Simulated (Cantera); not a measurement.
A Cantera script and what it prints.

```python
import numpy as np
import cantera as ct

gas_names = """
    CL TiO O2
""".split()
cond_names = """
    TiCL2(s)
""".split()


# ... load() reads the species with a 1 bar reference pressure and builds the phases ...
species = {s.name: s for s in load("nasa_gas.yaml", gas_names) + load("nasa_condensed.yaml", cond_names)}
# Each term lists the table entries of one substance; the one whose range holds T is used.
reactions = {
    '4 Cl(g) + 2 TiO(g) = O2(g) + 2 TiCl2':
        [(-4, ['CL']), (-2, ['TiO']), (1, ['O2']), (2, ['TiCL2(s)'])],
}


def pick(names, T):
    return next(species[n] for n in names if species[n].thermo.min_temp <= T <= species[n].thermo.max_temp)


results = []
for label, terms in reactions.items():
    print(label)
    print("     T/K   dH/kJ  dS/(J/K)   dG/kJ   log10 K")
    for T in [575, 625, 675, 725, 775, 825, 875, 925, 975, 1025]:
        used = [(nu, pick(names, T)) for nu, names in terms]
        dH = sum(nu * s.thermo.h(T) for nu, s in used) / 1e6
        dS = sum(nu * s.thermo.s(T) for nu, s in used) / 1e3
        dG = dH - T * dS / 1e3
        logK = -dG * 1e6 / (ct.gas_constant * T * np.log(10))
        results.append((label, T, dH, dS, dG, logK, [s.name for _, s in used]))
        print(f"{T:8g} {dH:8.1f} {dS:8.1f} {dG:8.1f} {logK:8.2f}")
```

Result:

```
4 Cl(g) + 2 TiO(g) = O2(g) + 2 TiCl2
     T/K   dH/kJ  dS/(J/K)   dG/kJ   log10 K
     575  -1619.3   -734.7  -1196.8   108.72
     625  -1618.0   -732.6  -1160.1    96.96
     675  -1616.7   -730.5  -1123.6    86.94
     725  -1615.2   -728.5  -1087.1    78.32
     775  -1613.7   -726.4  -1050.7    70.82
     825  -1612.0   -724.3  -1014.4    64.23
     875  -1610.2   -722.2   -978.3    58.40
     925  -1608.3   -720.1   -942.2    53.21
     975  -1606.3   -718.0   -906.3    48.55
    1025  -1604.2   -715.8   -870.4    44.36
```

Standard-state values (1 bar) from the NASA 1993 polynomials, evaluated with Cantera. Condensed species are held in their standard states even where they would react or evaporate.
